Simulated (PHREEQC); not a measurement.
Part of a PHREEQC output (ion-association model, phreeqc.dat) (species under 1e-09 mol/kgw left out):

```
Initial solution 1.

-----------------------------Solution composition------------------------------

	Elements           Molality       Moles

	Fe(2)             6.900e-02   6.900e-02
	Mn(2)             1.900e-04   1.900e-04
	S(6)              8.019e-02   8.019e-02

----------------------------Description of solution----------------------------

                                       pH  =   2.144      Charge balance
                                       pe  =   4.000
    Specific Conductance (µS/cm,  25°C)  = 9684
                        Density (g/cm³)  =   1.00782
                               Volume (L)  =   1.00374
                        Activity of water  =   0.998
                 Ionic strength (mol/kgw)  =   1.674e-01
                       Mass of water (kg)  =   1.000e+00
                 Total alkalinity (eq/kg)  =  -2.200e-02
                       Temperature (°C)  =  25.00
                  Electrical balance (eq)  =  -5.412e-16
 Percent error, 100*(Cat-|An|)/(Cat+|An|)  =  -0.00
                               Iterations  =  10
                                  Total H  = 1.110344e+02
                                  Total O  = 5.582698e+01

----------------------------Distribution of species----------------------------

                                               Log       Log       Log    mole V
   Species          Molality    Activity  Molality  Activity     Gamma  cm³/mol

   H+              8.924e-03   7.180e-03    -2.049    -2.144    -0.094      0.00
   H2O             5.551e+01   9.978e-01     1.744    -0.001     0.000     18.07
Fe(2)         6.900e-02
   Fe+2            3.910e-02   1.350e-02    -1.408    -1.870    -0.462    -21.31
   FeSO4           2.807e-02   2.917e-02    -1.552    -1.535     0.017     18.97
   FeHSO4+         1.825e-03   1.377e-03    -2.739    -2.861    -0.122     (0)
Mn(2)         1.900e-04
   Mn+2            1.106e-04   3.817e-05    -3.956    -4.418    -0.462    -17.70
   MnSO4           7.939e-05   8.251e-05    -4.100    -4.083     0.017     22.54
S(6)          8.019e-02
   SO4-2           3.896e-02   1.216e-02    -1.409    -1.915    -0.506     15.94
   FeSO4           2.807e-02   2.917e-02    -1.552    -1.535     0.017     18.97
   HSO4-           1.125e-02   8.486e-03    -1.949    -2.071    -0.122     40.62
   FeHSO4+         1.825e-03   1.377e-03    -2.739    -2.861    -0.122     (0)
   MnSO4           7.939e-05   8.251e-05    -4.100    -4.083     0.017     22.54

------------------------------Saturation indices-------------------------------

  Phase               SI** log IAP   log K(298 K,   1 atm)

  H2(g)           -12.34    -15.44   -3.10  H2
  H2O(g)           -1.50     -0.00    1.50  H2O
  Hausmannite     -49.14     11.89   61.03  Mn3O4
  Manganite       -19.33      6.01   25.34  MnOOH
  Melanterite      -1.58     -3.79   -2.21  FeSO4:7H2O
  O2(g)           -58.61    -61.51   -2.89  O2
  Pyrochroite     -15.33     -0.13   15.20  Mn(OH)2
  Pyrolusite      -29.23     12.15   41.38  MnO2:H2O

**For a gas, SI = log10(fugacity). Fugacity = pressure * phi / 1 atm.
  For ideal gases, phi = 1.
```

Task: What share of the S does its main species hold, and what mean charge does dissolved S carry?

Result: SO4-2 holds 49 % of the S; over all its species the charge per S is -1.09.

No solid was allowed to form. Rows of some solids may be left out of the saturation table. The pe isn't typed and stays at its default of 4, so the indices of metals, sulfur and redox gases mean little.
